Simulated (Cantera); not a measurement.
**Adiabatic ignition**

An adiabatic, constant-volume homogeneous reactor starts with C2H4 : O2 : N2 : H2O = 1 : 5.36 : 20.1 : 7.2 (molar parts), equivalence ratio 0.56, at 1123 K and 19.7 atm.

Cantera simulation using GRI-Mech 3.0 (53 species, 325 reactions); the numbers are that mechanism's predictions, not measurements. GRI-Mech 3.0 was tuned for natural gas; its chemistry of ethylene as a main component is partial and can be far from experiment. The pressure lies above the range GRI-Mech 3.0 was tuned for (to about 10 atm).

```tsv
t (s)	T (K)	P (bar)	x C2H4	x O2	x H2O	x H2O2	x HCO	x HO2	x CH2O
1.00e-5	1123	20.0	0.0297	0.159	0.214	1.39e-12	<1e-12	1.46e-9	3.37e-10
2.42e-5	1123	20.0	0.0297	0.159	0.214	8.62e-12	<1e-12	4.10e-9	1.00e-9
5.88e-5	1123	20.0	0.0297	0.159	0.214	5.13e-11	<1e-12	1.22e-8	3.21e-9
0.000143	1123	20.0	0.0297	0.159	0.214	2.81e-10	<1e-12	3.85e-8	1.09e-8
0.000346	1123	20.0	0.0297	0.159	0.214	1.71e-9	1.25e-12	1.53e-7	4.77e-8
0.000838	1123	20.0	0.0297	0.159	0.214	1.15e-7	4.04e-11	2.57e-6	1.06e-6
0.00203	2314	41.3	<1e-12	0.0691	0.271	2.09e-6	1.09e-10	1.54e-5	2.67e-12
0.00492	2310	41.2	<1e-12	0.0683	0.271	2.06e-6	1.05e-10	1.51e-5	2.59e-12
0.0119	2304	41.1	<1e-12	0.0670	0.271	2.01e-6	9.86e-11	1.46e-5	2.45e-12
0.0289	2299	41.0	<1e-12	0.0659	0.271	1.96e-6	9.32e-11	1.41e-5	2.33e-12
0.0702	2297	41.0	<1e-12	0.0656	0.271	1.95e-6	9.20e-11	1.40e-5	2.30e-12
0.170	2297	41.0	<1e-12	0.0656	0.271	1.95e-6	9.19e-11	1.40e-5	2.30e-12
0.412	2297	41.0	<1e-12	0.0656	0.271	1.95e-6	9.19e-11	1.40e-5	2.30e-12
1.00	2297	41.0	<1e-12	0.0656	0.271	1.95e-6	9.19e-11	1.40e-5	2.30e-12
```
x: mole fraction; the columns are a selection and need not sum to one.

- time of steepest temperature rise = 1.17 ms
- temperature at 1.00 s = 2297 K
- equilibrium temperature = 2297 K
- x(C2H4) at 1.00 s = <1e-12 (gas-phase equilibrium <1e-12)
- x(O2) at 1.00 s = 0.0656 (gas-phase equilibrium 0.0656)
- x(H2O) at 1.00 s = 0.271 (gas-phase equilibrium 0.271)
